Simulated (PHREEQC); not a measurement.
Part of a PHREEQC output (ion-association model, wateq4f.dat) (species under 1e-09 mol/kgw left out):

```
Initial solution 1.

-----------------------------Solution composition------------------------------

	Elements           Molality       Moles

	F                 9.600e-01   9.600e-01
	N(-3)             3.200e-01   3.200e-01
	Si                1.600e-01   1.600e-01

----------------------------Description of solution----------------------------

                                       pH  =   3.155      Charge balance
                                       pe  =   4.000
                        Activity of water  =   0.992
                 Ionic strength (mol/kgw)  =   4.785e-01
                       Mass of water (kg)  =   1.000e+00
                 Total alkalinity (eq/kg)  =  -6.400e-01
                       Temperature (°C)  =  75.00
                  Electrical balance (eq)  =   2.435e-09
 Percent error, 100*(Cat-|An|)/(Cat+|An|)  =   0.00
                               Iterations  =  13
                                  Total H  = 1.123119e+02
                                  Total O  = 5.551593e+01

----------------------------Distribution of species----------------------------

                                               Log       Log       Log    mole V
   Species          Molality    Activity  Molality  Activity     Gamma  cm³/mol

   H+              9.357e-04   7.001e-04    -3.029    -3.155    -0.126      0.00
   H2O             5.551e+01   9.916e-01     1.744    -0.004     0.000     18.48
F             9.600e-01
   SiF6-2          1.576e-01   2.996e-02    -0.803    -1.524    -0.721     (0)
   HF              8.490e-03   9.479e-03    -2.071    -2.023     0.048     (0)
   F-              5.558e-03   3.388e-03    -2.255    -2.470    -0.215     (0)
   HF2-            2.286e-04   1.393e-04    -3.641    -3.856    -0.215     (0)
   H2F2            2.954e-05   3.298e-05    -4.530    -4.482     0.048     (0)
N(-3)         3.200e-01
   NH4+            3.200e-01   2.266e-01    -0.495    -0.645    -0.150     (0)
   NH3             3.721e-06   3.721e-06    -5.429    -5.429     0.000     (0)
Si            1.600e-01
   SiF6-2          1.576e-01   2.996e-02    -0.803    -1.524    -0.721     (0)
   H4SiO4          2.427e-03   2.710e-03    -2.615    -2.567     0.048     (0)
   H3SiO4-         3.296e-09   2.070e-09    -8.482    -8.684    -0.202     (0)

------------------------------Saturation indices-------------------------------

  Phase               SI** log IAP   log K(348 K,   1 atm)

  Chalcedony        0.49     -2.56   -3.05  SiO2
  Cristobalite      0.45     -2.56   -3.01  SiO2
  H2(g)           -14.31    -17.64   -3.34  H2
  H2O(g)           -0.41     -0.00    0.40  H2O
  NH3(g)           -6.34     -5.43    0.91  NH3
  O2(g)           -40.18    -43.28   -3.10  O2
  Quartz            0.79     -2.56   -3.35  SiO2
  Silicagel        -0.01     -2.56   -2.55  SiO2
  SiO2(a)          -0.20     -2.56   -2.36  SiO2

**For a gas, SI = log10(fugacity). Fugacity = pressure * phi / 1 atm.
  For ideal gases, phi = 1.
```

Question: What share of the Si does its main species hold, and what mean charge does dissolved Si carry?

Answer: SiF6-2 holds 98 % of the Si; over all its species the charge per Si is -1.97.

Precipitation was switched off in this run. Examples of supersaturated solids here: Quartz (slow to form), Chalcedony (slow to form). Others may be too. Species that the database lacks are ignored. At this temperature some constants are extrapolated from 25 °C, and those without enthalpy data are left unchanged. SiF6-2 is the database's only silicon fluoride. Rows of some solids may be left out of the saturation table. The pe isn't typed and stays at its default of 4, so the indices of metals, sulfur and redox gases mean little. Solids whose constants lack an enthalpy keep their 25 °C log K in the table.
